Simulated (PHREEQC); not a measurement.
A solution holds 1.5 mmol/kgw HF, 10 mmol/kgw KF and 0.004 mmol/kgw H4SiO4, at 20 °C. It is in equilibrium with CO2 at log p = -2 (atm). Otherwise closed; pH follows from the charge balance.

The numbers come from PHREEQC with the ion-association model, phreeqc.dat.

Each row changes one thing in this solution. Precipitation was switched off in this run.

```tsv
case	pH	ionic strength (mol/kgw)	F- (mol/kgw)	HF (mol/kgw)	HF2- (mol/kgw)	HCO3- (mol/kgw)	SI of Quartz (SiO2)
as made	3.97	0.0101	0.0101	0.00132	4.89e-5	1.68e-6	-3.75
HF left out	5.44	0.0100	0.00995	4.42e-5	1.62e-6	4.98e-5	-1.34
0.00027 mol/kgw HNO3 added	3.89	0.0101	0.00981	0.00156	5.62e-5	1.39e-6	-4.02
KF from 0.01 to 0.001 mol/kgw	3.31	0.00152	0.00150	0.000972	5.38e-6	3.44e-7	-1.74
diluted 10-fold with water	4.20	0.00106	0.00106	8.77e-5	3.43e-7	2.70e-6	-2.34
HF from 0.0015 to 0.00165 mol/kgw	3.93	0.0101	0.0101	0.00145	5.38e-5	1.53e-6	-3.92
HF replaced by LiF at the same molality	5.47	0.0115	0.0115	4.75e-5	2.00e-6	5.32e-5	-1.34
0.02 mol/kgw H3PO4 added	2.36	0.0149	0.00180	0.00955	6.33e-5	4.16e-8	-5.71
HF from 0.0015 to 0.00225 mol/kgw	3.80	0.0102	0.0101	0.00199	7.38e-5	1.12e-6	-4.47
```

Complexes and solids missing from the database can't appear. SiF6-2 is the database's only silicon fluoride.
